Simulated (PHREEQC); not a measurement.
PHREEQC input (ion-association model, phreeqc.dat):

```
SOLUTION 1
  temp 30
  units mol/kgw
  pH 7 charge
  Cl 0.3212
  Cu(2) 0.16
  S(6) 0.00025
  Na 0.0005
END
```

Output (species under 1e-10 mol/kgw left out):

```
Initial solution 1.

-----------------------------Solution composition------------------------------

	Elements           Molality       Moles

	Cl                3.212e-01   3.212e-01
	Cu(2)             1.600e-01   1.600e-01
	Na                5.000e-04   5.000e-04
	S(6)              2.500e-04   2.500e-04

----------------------------Description of solution----------------------------

                                       pH  =   3.035      Charge balance
                                       pe  =   4.000
    Specific Conductance (µS/cm,  30°C)  = 26207
                        Density (g/cm³)  =   1.01489
                               Volume (L)  =   1.00660
                        Activity of water  =   0.992
                 Ionic strength (mol/kgw)  =   4.111e-01
                       Mass of water (kg)  =   1.000e+00
                 Total alkalinity (eq/kg)  =  -1.200e-03
                       Temperature (°C)  =  30.00
                  Electrical balance (eq)  =   1.500e-14
 Percent error, 100*(Cat-|An|)/(Cat+|An|)  =   0.00
                               Iterations  =   8
                                  Total H  = 1.110136e+02
                                  Total O  = 5.550722e+01

----------------------------Distribution of species----------------------------

                                               Log       Log       Log    mole V
   Species          Molality    Activity  Molality  Activity     Gamma  cm³/mol

   H+              1.198e-03   9.220e-04    -2.922    -3.035    -0.114      0.00
   H2O             5.551e+01   9.924e-01     1.744    -0.003     0.000     18.09
Cl            3.212e-01
   Cl-             2.850e-01   1.884e-01    -0.545    -0.725    -0.180     18.77
   CuCl+           3.205e-02   2.123e-02    -1.494    -1.673    -0.179      0.34
   CuCl2           2.061e-03   2.266e-03    -2.686    -2.645     0.041     36.41
   CuCl3-          2.495e-06   1.653e-06    -5.603    -5.782    -0.179     (0)
   CuCl4-2         7.667e-09   1.749e-09    -8.115    -8.757    -0.642     (0)
Cu(2)         1.600e-01
   Cu+2            1.257e-01   3.291e-02    -0.901    -1.483    -0.582    -25.53
   CuCl+           3.205e-02   2.123e-02    -1.494    -1.673    -0.179      0.34
   CuCl2           2.061e-03   2.266e-03    -2.686    -2.645     0.041     36.41
   CuSO4           1.435e-04   1.577e-04    -3.843    -3.802     0.041     13.67
   CuCl3-          2.495e-06   1.653e-06    -5.603    -5.782    -0.179     (0)
   CuOH+           5.348e-07   3.543e-07    -6.272    -6.451    -0.179     (0)
   Cu2(OH)2+2      3.176e-07   8.948e-08    -6.498    -7.048    -0.550     (0)
   CuCl4-2         7.667e-09   1.749e-09    -8.115    -8.757    -0.642     (0)
   Cu(OH)2         7.247e-10   7.967e-10    -9.140    -9.099     0.041     (0)
Na            5.000e-04
   Na+             4.999e-04   3.593e-04    -3.301    -3.445    -0.144     -0.49
   NaSO4-          6.011e-08   4.215e-08    -7.221    -7.375    -0.154     19.35
S(6)          2.500e-04
   CuSO4           1.435e-04   1.577e-04    -3.843    -3.802     0.041     13.67
   SO4-2           1.033e-04   2.269e-05    -3.986    -4.644    -0.658     17.48
   HSO4-           3.121e-06   2.273e-06    -5.506    -5.643    -0.138     41.14
   NaSO4-          6.011e-08   4.215e-08    -7.221    -7.375    -0.154     19.35

------------------------------Saturation indices-------------------------------

  Phase               SI** log IAP   log K(303 K,   1 atm)

  H2(g)           -14.13    -17.24   -3.11  H2
  H2O(g)           -1.38     -0.00    1.38  H2O
  Halite           -5.74     -4.17    1.57  NaCl
  O2(g)           -53.39    -56.32   -2.93  O2

**For a gas, SI = log10(fugacity). Fugacity = pressure * phi / 1 atm.
  For ideal gases, phi = 1.
```

Precipitation was switched off in this run. Species that the database lacks are ignored. Rows of some solids may be left out of the saturation table. The pe isn't typed and stays at its default of 4, so the indices of metals, sulfur and redox gases mean little. The printed conductance leaves out ions that have no diffusion coefficient in the database.
